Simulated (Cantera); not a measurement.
Source: NASA polynomial tables (part measured, part estimated), evaluated in Cantera. Values are per mole of reaction as written; species without (g) are pure solids or liquids, kept so even where they would boil at 1 bar.

N(g) + 2 CuO = Cu₂O + NO(g), with ΔH° = -240.0 kJ and ΔS° = 64.5 J/K at 300 K.

Task: How far is the shortcut ΔG° ≈ ΔH°(300 K) − T·ΔS°(300 K) from the full temperature-dependent value at 598, 698, 798, 898, 998, 1098, 1198 K?

Result: 
| T (K) | shortcut (kJ) | full (kJ) | difference (kJ) | difference in log10 K |
|---|---|---|---|---|
| 598 | -278.6 | -276.8 | -1.8 | 0.16 |
| 698 | -285.1 | -281.9 | -3.1 | 0.23 |
| 798 | -291.5 | -286.9 | -4.6 | 0.30 |
| 898 | -298.0 | -291.6 | -6.4 | 0.37 |
| 998 | -304.4 | -296.1 | -8.3 | 0.44 |
| 1098 | -310.9 | -300.4 | -10.4 | 0.50 |
| 1198 | -317.3 | -304.6 | -12.7 | 0.55 |
The shortcut ignores the heat-capacity change of the reaction.
